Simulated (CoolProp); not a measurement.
The fluid at 298.15 K and 0.226 MPa is throttled through a valve to 0.122 MPa with no heat exchange. The same conditions are run with several fluids, on thermodynamics alone (safety and materials aside).

Computed with CoolProp (reference Helmholtz-energy equation of state of each fluid (C2F6 (R116): Lemmon 2006; R13: Platzer 1990; C3F8 (R218): Lemmon 2006; R1234yf: Lemmon 2022; hydrogen sulfide: Lemmon 2006)). The equations of Platzer and Polt are older, rougher fits.

| fluid | temperature change (K) | final density (kg/m³) |
|---|---|---|
| C2F6 (R116) | -0.9 | ? |
| R13 | -1.2 | ? |
| C3F8 (R218) | ? | ? |
| R1234yf | -2.0 | ? |
| hydrogen sulfide | ? | ? |

Question: Fill in the missing entries.

Answer: 
- C2F6 (R116), final density (kg/m³): 6.90
- R13, final density (kg/m³): 5.22
- C3F8 (R218), temperature change (K): -1.4
- C3F8 (R218), final density (kg/m³): 9.55
- R1234yf, final density (kg/m³): 5.81
- hydrogen sulfide, temperature change (K): -1.8
- hydrogen sulfide, final density (kg/m³): 1.70
